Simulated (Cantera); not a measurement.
Input (Python, Cantera):

```python
import numpy as np
import cantera as ct

gas = ct.Solution("gri30.yaml")
gas.TPX = 650, 300000, {'C2H4': 1, 'O2': 3.26, 'N2': 12.3}
flame = ct.FreeFlame(gas, width=0.019)
flame.set_refine_criteria(ratio=3, slope=0.08, curve=0.16)
flame.transport_model = "mixture-averaged"
flame.solve(loglevel=0, auto=True)
z, T = flame.grid, flame.T
thick = (T[-1] - T[0]) / np.gradient(T, z).max()
show = ['C2H4', 'O2', 'CH2', 'CO', 'CH2O', 'CH2CO']
print(f"laminar burning velocity  {flame.velocity[0] * 100:.3f} cm/s")
print(f"burnt temperature         {T[-1]:.1f} K")
print(f"thermal thickness         {thick * 1e3:.4f} mm")
print(f"grid points               {len(z)}")
z0 = z[flame.heat_release_rate.argmax()]
print(f"{'z/mm':>9s}{'T/K':>9s}{'u/(m/s)':>9s}" + "".join(f"{s:>11s}" for s in show))
rows = []
for k in (-3, -2, -1.5, -1, -0.5, -0.25, 0, 0.25, 0.5, 1, 2, 4, 8):
    zz = z0 + k * thick
    rows.append([k * thick, np.interp(zz, z, T), np.interp(zz, z, flame.velocity),
                 *(np.interp(zz, z, flame.X[gas.species_index(s)]) for s in show)])
    print(f"{rows[-1][0] * 1e3:9.3f}{rows[-1][1]:9.1f}{rows[-1][2]:9.3f}" + "".join(f"{x:11.3e}" for x in rows[-1][3:]))
```

Result:

```
laminar burning velocity  241.521 cm/s
burnt temperature         2522.1 K
thermal thickness         0.0874 mm
grid points               156
     z/mm      T/K  u/(m/s)       C2H4         O2        CH2         CO       CH2O      CH2CO
   -0.262    650.0    2.416  6.037e-02  1.968e-01  2.523e-18  6.663e-07  3.639e-08  1.901e-09
   -0.175    650.3    2.418  6.034e-02  1.967e-01  2.615e-15  1.198e-05  8.405e-07  5.684e-08
   -0.131    652.1    2.427  6.025e-02  1.963e-01  3.133e-13  8.778e-05  7.419e-06  6.405e-07
   -0.087    664.3    2.479  5.985e-02  1.949e-01  3.417e-11  6.406e-04  6.218e-05  7.533e-06
   -0.044    862.3    3.257  5.254e-02  1.776e-01  3.457e-07  1.081e-02  1.073e-03  3.835e-04
   -0.022   1258.8    4.833  3.303e-02  1.414e-01  1.310e-05  3.537e-02  1.904e-03  2.207e-03
    0.000   1684.0    6.575  9.625e-03  9.675e-02  6.398e-05  6.581e-02  8.902e-04  3.048e-03
    0.022   1919.9    7.544  9.513e-04  6.658e-02  5.456e-05  7.716e-02  2.165e-04  1.036e-03
    0.044   2004.0    7.863  3.668e-05  5.220e-02  8.034e-06  7.091e-02  2.674e-05  1.432e-04
    0.087   2081.5    8.107  3.245e-08  4.192e-02  4.945e-08  5.532e-02  1.706e-07  1.277e-06
    0.175   2178.8    8.414  3.540e-12  3.576e-02  5.512e-11  4.231e-02  5.520e-10  1.472e-09
    0.350   2287.7    8.766  5.094e-19  3.156e-02  4.117e-15  3.455e-02  2.526e-10  1.304e-14
    0.699   2388.9    9.090  1.287e-24  2.793e-02  7.115e-16  2.802e-02  1.563e-10  6.368e-18
```

Model: GRI-Mech 3.0 (53 species, 325 reactions), integrated in Cantera. GRI-Mech 3.0 was tuned for natural gas; its chemistry of ethylene as a main component is partial and can be far from experiment. Burning velocities carry a grid error of a few per cent, more on coarse grids.
